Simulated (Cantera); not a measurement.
Input (Python, Cantera):

```python
import numpy as np
import cantera as ct

gas = ct.Solution("gri30.yaml")
gas.TPX = 525, 130000, {'C2H6': 1, 'O2': 4.73, 'N2': 17.8}
inlet = ct.Reservoir(gas, clone=True)
gas.equilibrate("HP")  # start burning
reactor = ct.IdealGasConstPressureReactor(gas, energy="on", clone=False)
exhaust = ct.Reservoir(gas, clone=True)
tau = [0.28, 0.12, 0.055, 0.024, 0.011, 0.0048, 0.0022, 0.00096, 0.00043, 0.00019, 8.5e-05, 3.8e-05, 1.7e-05][0]
for a, b in ((inlet, reactor), (reactor, exhaust)):
    ct.MassFlowController(a, b, mdot=lambda t: reactor.mass / tau)
net = ct.ReactorNet([reactor])
show = ['C2H6', 'O2', 'NO', 'C2H4', 'OH']

rows = []
print(f"{'tau/s':>10s}{'T/K':>9s}" + "".join(f"{s:>11s}" for s in show))
for tau in [0.28, 0.12, 0.055, 0.024, 0.011, 0.0048, 0.0022, 0.00096, 0.00043, 0.00019, 8.5e-05, 3.8e-05, 1.7e-05]:
    net.initial_time = 0.0
    net.advance(30 * tau)
    before = gas.X
    net.advance(40 * tau)
    drift = np.max(np.abs(gas.X - before) / (gas.X + 1e-9))
    rows.append([gas.T, *gas[show].X, drift])
    print(f"{tau:10.3e}{gas.T:9.1f}" + "".join(f"{x:11.3e}" for x in gas[show].X))
```

Result:

```
     tau/s      T/K       C2H6         O2         NO       C2H4         OH
 2.800e-01   2099.6  1.103e-07  5.044e-02  1.221e-03  3.216e-07  2.550e-03
 1.200e-01   2097.6  2.460e-07  5.075e-02  7.144e-04  7.068e-07  2.744e-03
 5.500e-02   2092.7  5.013e-07  5.099e-02  4.447e-04  1.399e-06  3.061e-03
 2.400e-02   2082.5  1.028e-06  5.131e-02  2.826e-04  2.696e-06  3.594e-03
 1.100e-02   2066.5  1.956e-06  5.176e-02  1.890e-04  4.608e-06  4.272e-03
 4.800e-03   2041.4  3.787e-06  5.249e-02  1.219e-04  7.466e-06  5.107e-03
 2.200e-03   2009.0  7.018e-06  5.349e-02  7.995e-05  1.096e-05  5.896e-03
 9.600e-04   1964.8  1.371e-05  5.500e-02  5.198e-05  1.573e-05  6.610e-03
 4.300e-04   1911.7  2.725e-05  5.712e-02  3.493e-05  2.238e-05  7.029e-03
 1.900e-04   1845.5  5.981e-05  6.058e-02  2.227e-05  3.529e-05  6.961e-03
 8.500e-05   1757.1  1.651e-04  6.758e-02  1.135e-05  7.867e-05  5.855e-03
 3.800e-05    525.0  4.250e-02  2.010e-01  3.903e-20  8.188e-17  8.721e-30
 1.700e-05    525.0  4.250e-02  2.010e-01  4.862e-24  1.020e-20  1.910e-33
```

Detailed kinetics in Cantera: GRI-Mech 3.0 (53 species, 325 reactions).
